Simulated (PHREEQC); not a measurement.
PHREEQC input (ion-association model, wateq4f.dat):

```
SOLUTION_MASTER_SPECIES
  An  An-  0  An  62.0  # stands for a non-complexing anion
SOLUTION_SPECIES
  An- = An-
    -log_k 0
    -gamma 3.0 0
  PO4-3 + 3H+ = H3PO4  # constants of phreeqc.dat
    -log_k 21.721
    -delta_h -10.1 kJ
PHASES
  Fix_H+
    H+ = H+
    -log_k 0
SOLUTION 1
  temp 25
  units mmol/kgw
  pH 7 charge
  Cl 0.898
  Cd 0.4
  P 1.1
  Na 6.1
  Ca 0.049
  An 5
END
SELECTED_OUTPUT 1
  -reset false
  -pH true
  -pe true
  -ionic_strength true
  -water true
  -totals Ca Cd Cl Na P
  -molalities Hfo_wOH Hfo_wOH2+ Hfo_wO- Hfo_sOH Hfo_sOH2+ Hfo_sO- Hfo_sOCd+ Hfo_wOCd+ Hfo_sOHCa+2 Hfo_wOCa+
    Hfo_wH2PO4 Hfo_wHPO4- Hfo_wPO4-2
  -saturation_indices Portlandite Hydroxyapatite Cd(OH)2 Cd3(PO4)2 CdOHCl Halite
USER_PUNCH 1
  -headings sigma psi
  10 PUNCH EDL("sigma", "Hfo"), EDL("psi", "Hfo")
PRINT
  -reset false
USE solution 1
SURFACE 1
  Hfo_wOH 0.0094382 600 4.2
  Hfo_sOH 0.000235955
EQUILIBRIUM_PHASES 1
  Fix_H+ -4 HAn 10
    -force_equality true
  O2(g) -0.68 10
END
# ... the last block is repeated for the other 12 points of pH, with NaOH or the acid as the point needs
```

Selected output (columns that matter, 9 of 13 rows; pH added in front):

```
pH	mu	Ca	Cd	Cl	Na	P	m_Hfo_wOH	si_Portlandite	si_Hydroxyapatite	si_Cd(OH)2	si_CdOHCl	si_Halite	sigma	psi
4	0.0098065	4.8999e-05	0.00039938	0.00089798	0.0060999	5.7376e-10	0.0026577	-19.282	-40.482	-9.2502	-6.2224	-6.9429	0.17571	0.17524
5	0.0084133	4.8993e-05	0.00036746	0.00089798	0.0060999	1.0254e-09	0.004562	-17.271	-32.657	-7.2755	-5.244	-6.9365	0.083712	0.14123
5.5	0.0077494	4.8978e-05	0.00027952	0.00089798	0.0060999	1.8614e-09	0.0051598	-16.266	-28.371	-6.3888	-4.8536	-6.9313	0.052952	0.12008
6	0.0071894	4.8951e-05	0.00018169	0.00089798	0.0060999	4.07e-09	0.0055383	-15.261	-23.893	-5.571	-4.5319	-6.9261	0.031935	0.096749
7	0.0064196	4.8154e-05	1.8269e-05	0.00089798	0.0060999	4.1332e-08	0.0058308	-13.261	-14.54	-4.562	-4.5165	-6.9177	0.0093761	0.045195
8	0.0061402	2.0727e-05	2.4394e-07	0.00089798	0.0060999	1.599e-06	0.0059498	-11.624	-6.6872	-4.437	-5.3902	-6.9158	-0.0018296	-0.01016
8.5	0.0060371	3.7179e-06	2.7235e-08	0.00089798	0.0061093	1.2648e-05	0.0060144	-11.372	-5.6192	-4.3959	-5.8488	-6.9145	-0.0073	-0.037679
9	0.0063634	5.1087e-07	3.2701e-09	0.00089798	0.0064684	8.8504e-05	0.0061732	-11.271	-5.5542	-4.344	-6.2978	-6.8915	-0.01473	-0.063463
10	0.0087364	7.4046e-08	1.3338e-10	0.00089796	0.0085093	0.00074113	0.0066783	-10.876	-6.8684	-4.0363	-6.9958	-6.784	-0.03885	-0.10161
```

Complexes and solids missing from the database can't appear. H3PO4, which wateq4f.dat lacks, is added to it with the constant of phreeqc.dat. The database has no phosphate complexes of Cd.
